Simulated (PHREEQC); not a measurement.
Part of a PHREEQC output (ion-association model, wateq4f.dat) (species under 1e-09 mol/kgw left out):

```
Initial solution 1.

-----------------------------Solution composition------------------------------

	Elements           Molality       Moles

	Al                4.500e-06   4.500e-06
	Cl                1.350e-05   1.350e-05
	Mn(2)             1.200e-02   1.200e-02
	N(5)              1.400e-03   1.400e-03
	S(6)              1.200e-02   1.200e-02

----------------------------Description of solution----------------------------

                                       pH  =   3.067      Charge balance
                                       pe  =   4.000
                        Activity of water  =   1.000
                 Ionic strength (mol/kgw)  =   3.516e-02
                       Mass of water (kg)  =   1.000e+00
                 Total alkalinity (eq/kg)  =  -1.400e-03
                       Temperature (°C)  =  25.00
                  Electrical balance (eq)  =   2.992e-14
 Percent error, 100*(Cat-|An|)/(Cat+|An|)  =   0.00
                               Iterations  =  12
                                  Total H  = 1.110138e+02
                                  Total O  = 5.555842e+01

----------------------------Distribution of species----------------------------

                                               Log       Log       Log    mole V
   Species          Molality    Activity  Molality  Activity     Gamma  cm³/mol

   H+              9.864e-04   8.561e-04    -3.006    -3.067    -0.062      0.00
   H2O             5.551e+01   9.996e-01     1.744    -0.000     0.000     18.07
Al            4.500e-06
   AlSO4+          3.305e-06   2.782e-06    -5.481    -5.556    -0.075     (0)
   Al+3            7.526e-07   2.103e-07    -6.123    -6.677    -0.554     (0)
   Al(SO4)2-       4.372e-07   3.679e-07    -6.359    -6.434    -0.075     (0)
   AlOH+2          4.724e-09   2.439e-09    -8.326    -8.613    -0.287     (0)
Cl            1.350e-05
   Cl-             1.326e-05   1.107e-05    -4.878    -4.956    -0.078     (0)
   MnCl+           2.426e-07   2.050e-07    -6.615    -6.688    -0.073     (0)
Mn(2)         1.200e-02
   Mn+2            8.646e-03   4.545e-03    -2.063    -2.342    -0.279     (0)
   MnSO4           3.353e-03   3.380e-03    -2.475    -2.471     0.004     (0)
   MnCl+           2.426e-07   2.050e-07    -6.615    -6.688    -0.073     (0)
   Mn(NO3)2        2.425e-08   2.445e-08    -7.615    -7.612     0.004     (0)
N(5)          1.400e-03
   NO3-            1.400e-03   1.162e-03    -2.854    -2.935    -0.081     (0)
   Mn(NO3)2        2.425e-08   2.445e-08    -7.615    -7.612     0.004     (0)
S(6)          1.200e-02
   SO4-2           8.229e-03   4.183e-03    -2.085    -2.379    -0.294     (0)
   MnSO4           3.353e-03   3.380e-03    -2.475    -2.471     0.004     (0)
   HSO4-           4.136e-04   3.481e-04    -3.383    -3.458    -0.075     (0)
   AlSO4+          3.305e-06   2.782e-06    -5.481    -5.556    -0.075     (0)
   Al(SO4)2-       4.372e-07   3.679e-07    -6.359    -6.434    -0.075     (0)

------------------------------Saturation indices-------------------------------

  Phase               SI** log IAP   log K(298 K,   1 atm)

  Al(OH)3(a)       -8.28      2.52   10.80  Al(OH)3
  Basaluminite    -21.11      1.59   22.70  Al4(OH)10SO4
  Birnessite      -25.67     17.93   43.60  MnO2
  Boehmite         -6.06      2.52    8.58  AlOOH
  Diaspore         -4.35      2.52    6.88  AlOOH
  Gibbsite         -5.59      2.52    8.11  Al(OH)3
  H2(g)           -14.13    -17.28   -3.15  H2
  H2O(g)           -1.51     -0.00    1.51  H2O
  Hausmannite     -35.52     25.51   61.03  Mn3O4
  Jurbanite        -2.76     -5.99   -3.23  AlOHSO4
  Manganite       -14.48     10.86   25.34  MnOOH
  MnCl2:4H2O      -14.96    -12.25    2.71  MnCl2:4H2O
  MnSO4            -7.39     -4.72    2.67  MnSO4
  Nsutite         -24.64     17.93   42.56  MnO2
  O2(g)           -54.92    -57.81   -2.89  O2
  Pyrochroite     -11.41      3.79   15.20  Mn(OH)2
  Pyrolusite      -23.45     17.93   41.38  MnO2

**For a gas, SI = log10(fugacity). Fugacity = pressure * phi / 1 atm.
  For ideal gases, phi = 1.
```

Problem. What share of the S does its main species hold, and what mean charge does dissolved S carry?

Solution. SO4-2 holds 69 % of the S; over all its species the charge per S is -1.41.

No solid was allowed to form. Rows of some solids may be left out of the saturation table. The pe isn't typed and stays at its default of 4, so the indices of metals, sulfur and redox gases mean little.
